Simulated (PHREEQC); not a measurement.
Predominance of As at 25 °C: total As 0.0009 mol/kgw, in an inert sodium salt; pH is set by adding NaOH or an inert acid, and the ionic strength runs from 0.013 to 0.15 mol/kgw over the map. No CO2 enters from the air. The second axis is pe, inside the stability field of water, with full redox equilibrium. Only these solids could form: Arsenolite, As_native.  Each point names the form that holds most of the As.

All values are PHREEQC results (ion-association model, wateq4f.dat), not measurements.

Question: Which form predominates at each of these points? (1) pH 5, pe 11 (Eh 0.65 V); (2) pH 10, pe 8 (Eh 0.47 V); (3) pH 10, pe -3 (Eh -0.18 V); (4) pH 7, pe -5 (Eh -0.30 V); (5) pH 13, pe 6 (Eh 0.35 V); (6) pH 4, pe 7 (Eh 0.41 V); (7) pH 1, pe 0 (Eh 0.00 V).

Answer: (1) H2AsO4-; (2) HAsO4-2; (3) HAsO4-2; (4) As_native (solid); (5) AsO4-3; (6) H2AsO4-; (7) As_native (solid).

Phases and species missing from the database can't appear, and slow reactions may keep a real system off this map.
